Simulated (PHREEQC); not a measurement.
PHREEQC input (ion-association model, phreeqc.dat):

```
SOLUTION 1
  temp 5
  units mg/L
  pH 2.87
  pe 12.8
  Na 88
  K 1090
  Ca 76.3
  Mg 112
  Cl 234
  S(6) 2070 as SO4
  Zn 41.2
END
```

Output:

```
Initial solution 1.

-----------------------------Solution composition------------------------------

	Elements           Molality       Moles

	Ca                1.911e-03   1.911e-03
	Cl                6.625e-03   6.625e-03
	K                 2.798e-02   2.798e-02
	Mg                4.624e-03   4.624e-03
	Na                3.842e-03   3.842e-03
	S(6)              2.163e-02   2.163e-02
	Zn                6.326e-04   6.326e-04

----------------------------Description of solution----------------------------

                                       pH  =   2.870
                                       pe  =  12.800
    Specific Conductance (µS/cm,   5°C)  = 3105
                        Density (g/cm³)  =   1.00319
                               Volume (L)  =   1.00054
                        Activity of water  =   0.999
                 Ionic strength (mol/kgw)  =   6.460e-02
                       Mass of water (kg)  =   1.000e+00
                 Total alkalinity (eq/kg)  =  -2.421e-03
                       Temperature (°C)  =   5.00
                  Electrical balance (eq)  =  -1.305e-03
 Percent error, 100*(Cat-|An|)/(Cat+|An|)  =  -1.53
                               Iterations  =   5
                                  Total H  = 1.110149e+02
                                  Total O  = 5.559273e+01

----------------------------Distribution of species----------------------------

                                               Log       Log       Log    mole V
   Species          Molality    Activity  Molality  Activity     Gamma  cm³/mol

   H+              1.592e-03   1.349e-03    -2.798    -2.870    -0.072      0.00
   OH-             1.727e-12   1.380e-12   -11.763   -11.860    -0.097     -5.27
   H2O             5.551e+01   9.989e-01     1.744    -0.000     0.000     18.02
Ca            1.911e-03
   Ca+2            1.261e-03   5.700e-04    -2.899    -3.244    -0.345    -18.15
   CaSO4           6.442e-04   6.538e-04    -3.191    -3.185     0.006      6.45
   CaHSO4+         5.638e-06   4.576e-06    -5.249    -5.339    -0.091     (0)
   CaOH+           8.630e-14   7.005e-14   -13.064   -13.155    -0.091     (0)
Cl            6.625e-03
   Cl-             6.624e-03   5.316e-03    -2.179    -2.274    -0.096     17.14
   ZnCl+           1.090e-06   8.772e-07    -5.963    -6.057    -0.094    -41.43
   ZnCl2           4.414e-09   4.480e-09    -8.355    -8.349     0.006    156.63
   ZnCl3-          2.920e-11   2.349e-11   -10.535   -10.629    -0.094     13.78
   ZnOHCl          2.026e-11   2.057e-11   -10.693   -10.687     0.006     (0)
   ZnCl4-2         1.197e-13   5.282e-14   -12.922   -13.277    -0.355    141.85
H(0)          7.894e-35
   H2              3.947e-35   4.006e-35   -34.404   -34.397     0.006     28.63
K             2.798e-02
   K+              2.701e-02   2.163e-02    -1.568    -1.665    -0.096      8.27
   KSO4-           9.675e-04   7.921e-04    -3.014    -3.101    -0.087     33.39
Mg            4.624e-03
   Mg+2            3.149e-03   1.464e-03    -2.502    -2.834    -0.332    -20.55
   MgSO4           1.475e-03   1.497e-03    -2.831    -2.825     0.006      4.78
   MgOH+           6.858e-13   5.682e-13   -12.164   -12.246    -0.082     (0)
Na            3.842e-03
   Na+             3.719e-03   3.033e-03    -2.430    -2.518    -0.089     -2.61
   NaSO4-          1.228e-04   1.005e-04    -3.911    -3.998    -0.087     15.71
   NaOH            4.124e-25   4.186e-25   -24.385   -24.378     0.006     (0)
O(0)          6.160e-31
   O2              3.080e-31   3.126e-31   -30.511   -30.505     0.006     28.29
S(6)          2.163e-02
   SO4-2           1.728e-02   7.575e-03    -1.763    -2.121    -0.358     10.98
   MgSO4           1.475e-03   1.497e-03    -2.831    -2.825     0.006      4.78
   KSO4-           9.675e-04   7.921e-04    -3.014    -3.101    -0.087     33.39
   HSO4-           8.227e-04   6.678e-04    -3.085    -3.175    -0.091     38.37
   CaSO4           6.442e-04   6.538e-04    -3.191    -3.185     0.006      6.45
   ZnSO4           2.341e-04   2.376e-04    -3.631    -3.624     0.006     26.19
   NaSO4-          1.228e-04   1.005e-04    -3.911    -3.998    -0.087     15.71
   Zn(SO4)2-2      3.974e-05   1.725e-05    -4.401    -4.763    -0.362    -35.16
   CaHSO4+         5.638e-06   4.576e-06    -5.249    -5.339    -0.091     (0)
Zn            6.326e-04
   Zn+2            3.577e-04   1.578e-04    -3.446    -3.802    -0.355    -23.27
   ZnSO4           2.341e-04   2.376e-04    -3.631    -3.624     0.006     26.19
   Zn(SO4)2-2      3.974e-05   1.725e-05    -4.401    -4.763    -0.362    -35.16
   ZnCl+           1.090e-06   8.772e-07    -5.963    -6.057    -0.094    -41.43
   ZnCl2           4.414e-09   4.480e-09    -8.355    -8.349     0.006    156.63
   ZnOH+           3.104e-11   2.520e-11   -10.508   -10.599    -0.091     (0)
   ZnCl3-          2.920e-11   2.349e-11   -10.535   -10.629    -0.094     13.78
   ZnOHCl          2.026e-11   2.057e-11   -10.693   -10.687     0.006     (0)
   ZnCl4-2         1.197e-13   5.282e-14   -12.922   -13.277    -0.355    141.85
   Zn(OH)2         1.073e-15   1.089e-15   -14.969   -14.963     0.006     (0)
   Zn(OH)3-        3.142e-24   2.550e-24   -23.503   -23.593    -0.091     (0)
   Zn(OH)4-2       6.894e-34   2.993e-34   -33.162   -33.524    -0.362     (0)

------------------------------Saturation indices-------------------------------

  Phase               SI** log IAP   log K(278 K,   1 atm)

  Gypsum           -0.76     -5.37   -4.60  CaSO4:2H2O
  H2(g)           -31.36    -34.40   -3.03  H2
  H2O(g)           -2.06     -0.00    2.06  H2O
  Halite           -6.35     -4.79    1.55  NaCl
  O2(g)           -27.79    -30.50   -2.71  O2
  Sylvite          -4.73     -3.94    0.79  KCl
  Zn(OH)2(e)       -9.56      1.94   11.50  Zn(OH)2

**For a gas, SI = log10(fugacity). Fugacity = pressure * phi / 1 atm.
  For ideal gases, phi = 1.
```

No solid was allowed to form. Constants without temperature data keep their 25 °C values here. Rows of some solids may be left out of the saturation table. Solids whose constants lack an enthalpy keep their 25 °C log K in the table.
